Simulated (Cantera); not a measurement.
Source: NASA polynomial tables (part measured, part estimated), evaluated in Cantera. Values are per mole of reaction as written; species without (g) are pure solids or liquids, kept so even where they would boil at 1 bar.

V + O₂(g) = VO₂(g)

| T (K) | ΔH° (kJ) | ΔS° (J/K) | ΔG° (kJ) | log10 K |
|---|---|---|---|---|
| 300 | -232.7 | 31.1 | -242.0 | 42.13 |
| 448 | ___ | ___ | ___ | ___ |
| 498 | ___ | ___ | ___ | ___ |
| 548 | -234.8 | 25.8 | -248.9 | 23.73 |
| 598 | ___ | ___ | ___ | ___ |
| 648 | -235.5 | 24.6 | -251.5 | 20.27 |
| 698 | -235.9 | 24.1 | -252.7 | 18.91 |
| 748 | ___ | ___ | ___ | ___ |
| 798 | -236.6 | 23.0 | -255.0 | 16.69 |

**Question.** Complete the blanks.

**Answer.** 
- 448, ΔH° (kJ): -234.0
- 448, ΔS° (J/K): 27.4
- 448, ΔG° (kJ): -246.3
- 448, log10 K: 28.72
- 498, ΔH° (kJ): -234.4
- 498, ΔS° (J/K): 26.5
- 498, ΔG° (kJ): -247.6
- 498, log10 K: 25.97
- 598, ΔH° (kJ): -235.2
- 598, ΔS° (J/K): 25.2
- 598, ΔG° (kJ): -250.2
- 598, log10 K: 21.86
- 748, ΔH° (kJ): -236.3
- 748, ΔS° (J/K): 23.5
- 748, ΔG° (kJ): -253.9
- 748, log10 K: 17.73
